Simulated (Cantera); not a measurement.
# Reactions in the system C-H-N-Ti

Source: NASA polynomial tables (part measured, part estimated), evaluated in Cantera. Values are per mole of reaction as written; species without (g) are pure solids or liquids, kept so even where they would boil at 1 bar. TiN, TiC: taken at fixed stoichiometry.

2 TiC + 3 N(g) + CH₃(g) → 2 Ti + 3 HCN(g)

```csv
T (K),ΔH° (kJ),ΔS° (J/K),ΔG° (kJ),log10 K,condensed phases
300,-791.7,-35.5,-781.1,136.00,"TiC(s), Ti(α)"
2348,-765.3,-32.9,-688.0,15.30,"TiC(s), Ti(l)"
2398,-764.8,-32.7,-686.3,14.95,"TiC(s), Ti(l)"
2448,-764.5,-32.6,-684.7,14.61,"TiC(s), Ti(l)"
2498,-764.1,-32.4,-683.1,14.28,"TiC(s), Ti(l)"
2548,-763.8,-32.3,-681.5,13.97,"TiC(s), Ti(l)"
2598,-763.6,-32.2,-679.9,13.67,"TiC(s), Ti(l)"
2648,-763.4,-32.2,-678.2,13.38,"TiC(s), Ti(l)"
```

10 N(g) + C₂H₆(g) + 4 TiC → 6 HCN(g) + 4 TiN

| T (K) | ΔH° (kJ) | ΔS° (J/K) | ΔG° (kJ) | log10 K |
|---|---|---|---|---|
| 300 | -4447.2 | -527.4 | -4289.0 | 746.76 |
| 2348 | -4486.4 | -574.7 | -3137.1 | 69.79 |
| 2398 | -4486.8 | -574.8 | -3108.3 | 67.71 |
| 2448 | -4487.2 | -575.0 | -3079.6 | 65.71 |
| 2498 | -4487.6 | -575.2 | -3050.8 | 63.79 |
| 2548 | -4488.0 | -575.3 | -3022.1 | 61.95 |
| 2598 | -4488.4 | -575.5 | -2993.3 | 60.18 |
| 2648 | -4488.8 | -575.6 | -2964.5 | 58.48 |
